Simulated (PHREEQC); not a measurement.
Model water analysis in mmol/kgw, 84 °C, pH 3.07, pe 12.6:

```tsv
constituent	mmol/kgw
Na	4.01
K	0.000276
Ca	2.41
Mg	1.81
Cl	2.19
S(6)	6.1
Al	0.0017
Ba	0.00309
Li	0.00741
Zn	0.308
Sr	0.0339
Cd	0.0125
```

Valence states are taken as typed.

Computed with PHREEQC (ion-association model, wateq4f.dat).

No solid was allowed to form.

Task: Order these Ca species by the share of Ca that they hold, largest first: CaSO4, Ca+2, CaHSO4+.

Result: Ca+2 (73 %), CaSO4 (26 %), CaHSO4+ (0.44 %)

The pH is 3.07 and the ionic strength 0.0170 mol/kgw. Examples of supersaturated solids here: Barite. Others may be too. At this temperature some constants are extrapolated from 25 °C, and those without enthalpy data are left unchanged.
